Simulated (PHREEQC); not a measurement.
**Brackish or sea water (model solution)**

Model water analysis in mg/kgw, 25 °C, pH 6.31: Na 2050; K 3580; Ca 28.5; Mg 77.1; Cl 6900; S(6) as SO4 32.9; Alkalinity as HCO3 3.48; Sr 209; B 22; Br 329.

Valence states are taken as typed.

Computed with PHREEQC (Pitzer model, pitzer.dat).

Each row changes one thing in this solution. This is a speciation only: nothing precipitates in the calculation.

```csv
case,CO2 (mol/kgw),B(OH)4- (mol/kgw),MgB(OH)4+ (mol/kgw),CaB(OH)4+ (mol/kgw),CO3-2 (mol/kgw),HSO4- (mol/kgw),SI of Celestite (SrSO4),SI of Sylvite (KCl)
as made,4.31e-5,3.61e-6,8.09e-8,3.12e-8,1.64e-8,4.64e-9,-0.64,-2.94
pH from 6.31 to 5.81 at the same alkalinity,0.000146,1.14e-6,2.56e-8,9.89e-9,5.58e-9,1.47e-8,-0.64,-2.94
temperature from 25 to 5 °C at the same typed pH,6.41e-5,___,8.34e-8,3.24e-8,9.63e-9,___,-0.72,-2.67
Cl from 6900 to 3450 mg/kgw,4.53e-5,___,7.44e-8,2.91e-8,1.40e-8,5.41e-9,___,-3.21
```

Task: Complete the blanks.

Result: 
- temperature from 25 to 5 °C at the same typed pH, B(OH)4- (mol/kgw): 3.57e-6
- temperature from 25 to 5 °C at the same typed pH, HSO4- (mol/kgw): 2.70e-9
- Cl from 6900 to 3450 mg/kgw, B(OH)4- (mol/kgw): 3.42e-6
- Cl from 6900 to 3450 mg/kgw, SI of Celestite (SrSO4): -0.57

Constants without temperature data keep their 25 °C values here.
